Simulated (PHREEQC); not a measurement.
PHREEQC input (ion-association model, phreeqc.dat):

```
SOLUTION 1
  temp 25
  units mol/kgw
  pH 7 charge
  F 0.598
  Na 0.58
END
```

Output:

```
Initial solution 1.

-----------------------------Solution composition------------------------------

	Elements           Molality       Moles

	F                 5.980e-01   5.980e-01
	Na                5.800e-01   5.800e-01

----------------------------Description of solution----------------------------

                                       pH  =   4.833      Charge balance
                                       pe  =   4.000
    Specific Conductance (µS/cm,  25°C)  = 38009
                        Density (g/cm³)  =   1.02155
                               Volume (L)  =   1.00309
                        Activity of water  =   0.981
                 Ionic strength (mol/kgw)  =   5.193e-01
                       Mass of water (kg)  =   1.000e+00
                 Total alkalinity (eq/kg)  =  -1.800e-02
                       Temperature (°C)  =  25.00
                  Electrical balance (eq)  =  -4.909e-13
 Percent error, 100*(Cat-|An|)/(Cat+|An|)  =  -0.00
                               Iterations  =   5
                                  Total H  = 1.110304e+02
                                  Total O  = 5.550622e+01

----------------------------Distribution of species----------------------------

                                               Log       Log       Log    mole V
   Species          Molality    Activity  Molality  Activity     Gamma  cm³/mol

   H+              1.923e-05   1.468e-05    -4.716    -4.833    -0.117      0.00
   OH-             1.075e-09   6.767e-10    -8.969    -9.170    -0.201     -2.89
   H2O             5.551e+01   9.812e-01     1.744    -0.008     0.000     18.07
F             5.980e-01
   F-              5.075e-01   3.195e-01    -0.295    -0.496    -0.201     -0.67
   NaF             6.075e-02   6.846e-02    -1.216    -1.165     0.052      7.26
   HF2-            1.174e-02   8.621e-03    -1.930    -2.064    -0.134     22.71
   HF              6.240e-03   7.032e-03    -2.205    -2.153     0.052     12.50
H(0)          2.706e-21
   H2              1.353e-21   1.525e-21   -20.869   -20.817     0.052     28.61
Na            5.800e-01
   Na+             5.193e-01   3.724e-01    -0.285    -0.429    -0.144     -0.62
   NaF             6.075e-02   6.846e-02    -1.216    -1.165     0.052      7.26
   NaOH            2.236e-20   2.520e-20   -19.651   -19.599     0.052     (0)
O(0)          0.000e+00
   O2              0.000e+00   0.000e+00   -50.815   -50.763     0.052     30.40

------------------------------Saturation indices-------------------------------

  Phase               SI** log IAP   log K(298 K,   1 atm)

  H2(g)           -17.72    -20.82   -3.10  H2
  H2O(g)           -1.51     -0.01    1.50  H2O
  O2(g)           -47.87    -50.76   -2.89  O2

**For a gas, SI = log10(fugacity). Fugacity = pressure * phi / 1 atm.
  For ideal gases, phi = 1.
```

No solid was allowed to form. Rows of some solids may be left out of the saturation table. The pe isn't typed and stays at its default of 4, so the indices of metals, sulfur and redox gases mean little.
